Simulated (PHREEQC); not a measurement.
Synthetic water in mg/L, 75 °C, pH 2.99, pe 8.3:

```json
[
 {"constituent": "Na", "mg/L": "131"},
 {"constituent": "K", "mg/L": "0.0611"},
 {"constituent": "Ca", "mg/L": "371"},
 {"constituent": "Mg", "mg/L": "37.1"},
 {"constituent": "Cl", "mg/L": "284"},
 {"constituent": "S(6) as SO4", "mg/L": "995"},
 {"constituent": "Ba", "mg/L": "1.38"},
 {"constituent": "Pb", "mg/L": "35.2"},
 {"constituent": "Mn(2)", "mg/L": "2.05"}
]
```

Valence states are taken as typed.

Model: ion-association model, phreeqc.dat, run in PHREEQC.

Each row changes one thing in this solution. This is a speciation only: nothing precipitates in the calculation.

```
case                                               ionic strength (mol/kgw)  SO4-2 (mol/kgw)  CaSO4 (mol/kgw)  HSO4- (mol/kgw)  Mg+2 (mol/kgw)  MgSO4 (mol/kgw)  SI of Gypsum (CaSO4:2H2O)  SI of Anglesite (PbSO4)
-------------------------------------------------  ------------------------  ---------------  ---------------  ---------------  --------------  ---------------  -------------------------  -----------------------
as made                                                              0.0356          0.00592          0.00228          0.00120        0.000778         0.000751                      -0.31                    +0.57
temperature from 75 to 60 °C at the same typed pH                    0.0363          0.00631          0.00231         0.000860        0.000853         0.000676                      -0.33                    +0.68
Pb from 35.2 to 17.6 mg/L                                            0.0355          0.00593          0.00229          0.00120        0.000777         0.000752                      -0.31                    +0.27
```

Complexes and solids missing from the database can't appear. Some of these states are supersaturated (in Barite, Anglesite, for instance). Away from 25 °C the constants follow the database's enthalpies or fits; those with neither stay at their 25 °C values.
